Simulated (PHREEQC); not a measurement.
0.16 g of hydrous ferric oxide (600 m²/g; 0.2 weak and 0.005 strong sites per Fe, Dzombak-Morel constants, diffuse double layer) in 1 kg of water with 0.005 mol/kgw of an inert sodium salt and 9.9e-06 mol MnCl2 and 0.00016 mol NaAsO2, at 25 °C; the pH is set by adding NaOH or the inert anion's acid. The system is closed to oxygen. No CO2 enters from the air. No solid was allowed to form.

Base run: PHREEQC, ion-association model, wateq4f.dat. Each further column changes one thing. The table gives As sorbed (%).

| pH | base | no electrostatic term (-no_edl) | background salt from 0.005 to 0.0005 mol/kgw | oxide from 0.16 to 0.8 g/kgw |
|---|---|---|---|---|
| 4 | 94.9 | (withheld) | 96.7 | 99.5 |
| 4.5 | 96.3 | 12.4 | 97.2 | 99.6 |
| 5 | 97.0 | 29.1 | 97.4 | 99.6 |
| 5.5 | 97.3 | 53.0 | 97.5 | 99.7 |
| 6 | 97.4 | 75.0 | 97.5 | 99.7 |
| 6.5 | 97.5 | 88.6 | 97.6 | 99.7 |
| 7 | 97.5 | (withheld) | 97.6 | 99.7 |
| 7.5 | 97.5 | (withheld) | 97.5 | 99.7 |
| 8 | 97.4 | 97.4 | 97.4 | 99.7 |
| 8.5 | 97.0 | 96.7 | 97.0 | 99.6 |
| 9 | 95.8 | 93.3 | 95.9 | 99.5 |
| 9.5 | 92.2 | 78.7 | 92.5 | 98.9 |
| 10 | 83.0 | 40.7 | 83.9 | 97.4 |

Some entries are withheld; supply them.


- 4, no electrostatic term (-no_edl): 4.4
- 7, no electrostatic term (-no_edl): 94.7
- 7.5, no electrostatic term (-no_edl): 96.9
